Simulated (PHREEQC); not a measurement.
PHREEQC input (ion-association model, phreeqc.dat):

```
SOLUTION 1
  temp 25
  units mmol/kgw
  pH 7 charge
  C(4) 0.096
END
```

Output (species under 1e-10 mol/kgw left out):

```
Initial solution 1.

-----------------------------Solution composition------------------------------

	Elements           Molality       Moles

	C(4)              9.600e-05   9.600e-05

----------------------------Description of solution----------------------------

                                       pH  =   5.200      Charge balance
                                       pe  =   4.000
    Specific Conductance (µS/cm,  25°C)  = 2
                        Density (g/cm³)  =   0.99704
                               Volume (L)  =   1.00297
                        Activity of water  =   1.000
                 Ionic strength (mol/kgw)  =   6.335e-06
                       Mass of water (kg)  =   1.000e+00
                 Total alkalinity (eq/kg)  =   7.706e-16
                       Total CO2 (mol/kg)  =   9.600e-05
                       Temperature (°C)  =  25.00
                  Electrical balance (eq)  =  -7.706e-16
 Percent error, 100*(Cat-|An|)/(Cat+|An|)  =  -0.00
                               Iterations  =   7
                                  Total H  = 1.110124e+02
                                  Total O  = 5.550642e+01

----------------------------Distribution of species----------------------------

                                               Log       Log       Log    mole V
   Species          Molality    Activity  Molality  Activity     Gamma  cm³/mol

   H+              6.335e-06   6.316e-06    -5.198    -5.200    -0.001      0.00
   OH-             1.607e-09   1.603e-09    -8.794    -8.795    -0.001     -4.14
   H2O             5.551e+01   1.000e+00     1.744    -0.000     0.000     18.07
C(4)          9.600e-05
   CO2             8.967e-05   8.967e-05    -4.047    -4.047     0.000     34.43
   HCO3-           6.333e-06   6.314e-06    -5.198    -5.200    -0.001     24.65
   (CO2)2          1.476e-10   1.476e-10    -9.831    -9.831     0.000     68.87

------------------------------Saturation indices-------------------------------

  Phase               SI** log IAP   log K(298 K,   1 atm)

  CO2(g)           -2.58     -4.05   -1.47  CO2
  H2(g)           -18.45    -21.55   -3.10  H2
  H2O(g)           -1.50     -0.00    1.50  H2O
  O2(g)           -46.39    -49.28   -2.89  O2

**For a gas, SI = log10(fugacity). Fugacity = pressure * phi / 1 atm.
  For ideal gases, phi = 1.
```

Precipitation was switched off in this run. Rows of some solids may be left out of the saturation table. The pe isn't typed and stays at its default of 4, so the indices of metals, sulfur and redox gases mean little.
